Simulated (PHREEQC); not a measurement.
Part of a PHREEQC output (ion-association model, wateq4f.dat) (species under 1e-09 mol/kgw left out):

```
Initial solution 1.

-----------------------------Solution composition------------------------------

	Elements           Molality       Moles

	As(3)             7.900e-03   7.900e-03
	C(4)              7.275e-06   7.275e-06  Equilibrium with CO2(g)

----------------------------Description of solution----------------------------

                                       pH  =   5.336      Charge balance
                                       pe  =   4.000
                        Activity of water  =   1.000
                 Ionic strength (mol/kgw)  =   4.648e-06
                       Mass of water (kg)  =   1.000e+00
                 Total alkalinity (eq/kg)  =  -1.357e-15
                       Total CO2 (mol/kg)  =   7.275e-06
                       Temperature (°C)  =  60.00
                  Electrical balance (eq)  =   1.357e-15
 Percent error, 100*(Cat-|An|)/(Cat+|An|)  =   0.00
                               Iterations  =  10
                                  Total H  = 1.110361e+02
                                  Total O  = 5.552993e+01

----------------------------Distribution of species----------------------------

                                               Log       Log       Log    mole V
   Species          Molality    Activity  Molality  Activity     Gamma  cm³/mol

   H+              4.630e-06   4.618e-06    -5.334    -5.336    -0.001      0.00
   OH-             2.015e-08   2.010e-08    -7.696    -7.697    -0.001     (0)
   H2O             5.551e+01   9.999e-01     1.744    -0.000     0.000     18.32
As(3)         7.900e-03
   H3AsO3          7.896e-03   7.896e-03    -2.103    -2.103     0.000     (0)
   H2AsO3-         3.900e-06   3.889e-06    -5.409    -5.410    -0.001     (0)
   H4AsO3+         1.811e-08   1.807e-08    -7.742    -7.743    -0.001     (0)
C(4)          7.275e-06
   CO2             6.547e-06   6.547e-06    -5.184    -5.184     0.000     (0)
   HCO3-           7.285e-07   7.265e-07    -6.138    -6.139    -0.001     (0)

------------------------------Saturation indices-------------------------------

  Phase               SI** log IAP   log K(333 K,   1 atm)

  Arsenolite       -3.38     -4.21   -0.83  As2O3
  As_native       -19.70    -30.11  -10.41  As
  Claudetite       -3.39     -4.21   -0.82  As2O3
  CO2(g)           -3.40     -5.18   -1.78  CO2
  H2(g)           -18.67    -21.96   -3.29  H2
  H2O(g)           -0.70     -0.00    0.70  H2O
  O2(g)           -35.29    -38.36   -3.06  O2

**For a gas, SI = log10(fugacity). Fugacity = pressure * phi / 1 atm.
  For ideal gases, phi = 1.
```

Q: What share of the C does its main species hold, and what mean charge does dissolved C carry?

A: CO2 holds 90 % of the C; over all its species the charge per C is -0.10.

No solid was allowed to form. Constants without temperature data keep their 25 °C values here. Rows of some solids may be left out of the saturation table. The pe isn't typed and stays at its default of 4, so the indices of metals, sulfur and redox gases mean little. Solids whose constants lack an enthalpy keep their 25 °C log K in the table.
